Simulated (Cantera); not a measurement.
## Adiabatic ignition

An adiabatic, constant-pressure homogeneous reactor starts with 3.84 % CH₄, 20.2 % O₂, 76.0 % N₂, at 1625 K and 0.484 atm.

Model: GRI-Mech 3.0 (53 species, 325 reactions), integrated in Cantera.

```csv
t (s),T (K),x CH₄,x O₂,x NO₂,x H₂O₂,x CH₂CO,x C₂H₄,x HCN
3.00e-6,1625,0.0384,0.202,<1e-12,5.58e-10,<1e-12,<1e-12,<1e-12
8.88e-6,1625,0.0384,0.202,<1e-12,3.35e-9,<1e-12,1.07e-11,<1e-12
2.63e-5,1625,0.0384,0.202,<1e-12,1.41e-8,<1e-12,5.43e-10,<1e-12
7.77e-5,1625,0.0383,0.202,<1e-12,4.52e-8,2.86e-12,2.39e-8,<1e-12
0.000230,1625,0.0381,0.202,<1e-12,1.34e-7,2.53e-9,1.84e-6,<1e-12
0.000681,2074,<1e-12,0.121,1.28e-9,9.72e-8,<1e-12,<1e-12,3.70e-12
0.00201,2310,<1e-12,0.122,1.11e-7,6.48e-8,<1e-12,<1e-12,<1e-12
0.00596,2349,<1e-12,0.122,4.71e-7,8.70e-8,<1e-12,<1e-12,<1e-12
0.0176,2347,<1e-12,0.121,1.32e-6,8.65e-8,<1e-12,<1e-12,<1e-12
0.0522,2341,<1e-12,0.120,3.32e-6,8.49e-8,<1e-12,<1e-12,<1e-12
0.154,2333,<1e-12,0.117,5.97e-6,8.26e-8,<1e-12,<1e-12,<1e-12
0.457,2330,<1e-12,0.117,6.82e-6,8.19e-8,<1e-12,<1e-12,<1e-12
1.35,2330,<1e-12,0.117,6.83e-6,8.19e-8,<1e-12,<1e-12,<1e-12
4.00,2330,<1e-12,0.117,6.83e-6,8.19e-8,<1e-12,<1e-12,<1e-12
```
x: mole fraction; the columns are a selection and need not sum to one.

* **time of steepest temperature rise**: 0.618 ms
* **temperature at 4.00 s**: 2330 K
* **equilibrium temperature**: 2330 K
* **x(CH₄) at 4.00 s**: <1e-12 (gas-phase equilibrium <1e-12)
* **x(O₂) at 4.00 s**: 0.117 (gas-phase equilibrium 0.117)
* **x(NO₂) at 4.00 s**: 6.83e-6 (gas-phase equilibrium 6.83e-6)
